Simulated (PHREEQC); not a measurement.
PHREEQC input (Pitzer model, pitzer.dat):

```
SOLUTION 1
  temp 25
  units mol/kgw
  pH 7 charge
END
SELECTED_OUTPUT 1
  -reset false
  -pH true
  -pe true
  -ionic_strength true
  -water true
  -totals Cl Na
  -molalities H+ Na+ Cl- OH-
  -equilibrium_phases Halite
PRINT
  -reset false
USE solution 1
REACTION_PRESSURE 1
  1 50 100 200 300 400 500 600 800 1000
EQUILIBRIUM_PHASES 1
  Halite 0 30
END
```

Selected output (columns that matter, 10 of 10 rows; P (atm) added in front):

```
P (atm)	pH	mu	Cl	Na	m_H+	m_Na+	m_Cl-	m_OH-	Halite
1	6.3777	6.1292	6.1292	6.1292	5.4713e-08	6.1292	6.1292	5.4713e-08	23.871
50	6.3705	6.145	6.145	6.145	5.5187e-08	6.145	6.145	5.5187e-08	23.855
100	6.3635	6.16	6.16	6.16	5.5663e-08	6.16	6.16	5.5663e-08	23.84
200	6.3502	6.1874	6.1874	6.1874	5.6599e-08	6.1874	6.1874	5.6599e-08	23.813
300	6.3379	6.2114	6.2114	6.2114	5.7513e-08	6.2114	6.2114	5.7513e-08	23.789
400	6.3265	6.2322	6.2322	6.2322	5.8406e-08	6.2322	6.2322	5.8406e-08	23.768
500	6.3159	6.2503	6.2503	6.2503	5.928e-08	6.2503	6.2503	5.928e-08	23.75
600	6.306	6.2659	6.2659	6.2659	6.0137e-08	6.2659	6.2659	6.0137e-08	23.734
800	6.2883	6.2905	6.2905	6.2905	6.1804e-08	6.2905	6.2905	6.1804e-08	23.709
1000	6.2728	6.3086	6.3086	6.3086	6.3418e-08	6.3086	6.3086	6.3418e-08	23.691
```

Species that the database lacks are ignored.
